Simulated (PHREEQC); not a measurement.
PHREEQC input (Pitzer model, pitzer.dat):

```
SOLUTION 1
  temp 74
  units mol/kgw
  pH 7 charge
  Cl 0.14
  S(6) 0.00599
  Fe 0.005
  Mg 0.00099
END
```

Output (species under 1e-10 mol/kgw left out):

```
Initial solution 1.

-----------------------------Solution composition------------------------------

	Elements           Molality       Moles

	Cl                1.400e-01   1.400e-01
	Fe                5.000e-03   5.000e-03
	Mg                9.900e-04   9.900e-04
	S(6)              5.990e-03   5.990e-03

----------------------------Description of solution----------------------------

                                       pH  =   0.986      Charge balance
                                       pe  =   4.000
    Specific Conductance (µS/cm,  74°C)  = 107817
                        Density (g/cm³)  =   0.97873
                               Volume (L)  =   1.02784
                        Activity of water  =   0.995
                 Ionic strength (mol/kgw)  =   1.531e-01
                       Mass of water (kg)  =   1.000e+00
                 Total alkalinity (eq/kg)  =  -1.400e-01
                       Temperature (°C)  =  74.00
                  Electrical balance (eq)  =   3.119e-12
 Percent error, 100*(Cat-|An|)/(Cat+|An|)  =   0.00
                               Iterations  =  16
                         Gamma iterations  =   3
                      Osmotic coefficient  =   0.92436
                         Density of water  =   0.97543
                                  Total H  = 1.111524e+02
                                  Total O  = 5.553018e+01

----------------------------Distribution of species----------------------------

                                                    MacInnes  MacInnes
                                MacInnes       Log       Log       Log    mole V
   Species          Molality    Activity  Molality  Activity     Gamma  cm³/mol

   H+              1.346e-01   1.034e-01    -0.871    -0.986    -0.115      0.00
   H2O             5.551e+01   9.952e-01     1.744    -0.002     0.000     18.47
Cl            1.400e-01
   Cl-             1.400e-01   1.009e-01    -0.854    -0.996    -0.142     18.13
Fe            5.000e-03
   Fe+2            5.000e-03   1.439e-03    -2.301    -2.842    -0.541    -19.38
Mg            9.900e-04
   Mg+2            9.900e-04   3.090e-04    -3.004    -3.510    -0.506    -22.59
S(6)          5.990e-03
   HSO4-           5.411e-03   4.160e-03    -2.267    -2.381    -0.114     41.86
   SO4-2           5.791e-04   9.790e-05    -3.237    -4.009    -0.772     16.68

------------------------------Saturation indices-------------------------------

  Phase               SI** log IAP   log K(347 K,   1 atm)

  Bischofite       -9.51     -5.51    3.99  MgCl2:6H2O
  Brucite         -16.58    -26.96  -10.38  Mg(OH)2
  Epsomite         -5.94     -7.53   -1.59  MgSO4:7H2O
  H2O(g)           -0.44     -0.00    0.44  H2O
  Hexahydrite      -5.83     -7.53   -1.71  MgSO4:6H2O
  Kieserite        -6.17     -7.52   -1.35  MgSO4:H2O
  Leonhardite      -6.64     -7.53   -0.89  MgSO4:4H2O
  MgCl2_2H2O      -16.56     -5.51   11.05  MgCl2:2H2O
  MgCl2_4H2O      -11.50     -5.51    5.99  MgCl2:4H2O
  Pentahydrite     -6.24     -7.53   -1.28  MgSO4:5H2O

**For a gas, SI = log10(fugacity). Fugacity = pressure * phi / 1 atm.
  For ideal gases, phi = 1.
```

Precipitation was switched off in this run. At this temperature some constants are extrapolated from 25 °C, and those without enthalpy data are left unchanged. Rows of some solids may be left out of the saturation table. The pe isn't typed and stays at its default of 4, so the indices of metals, sulfur and redox gases mean little. Solids whose constants lack an enthalpy keep their 25 °C log K in the table.
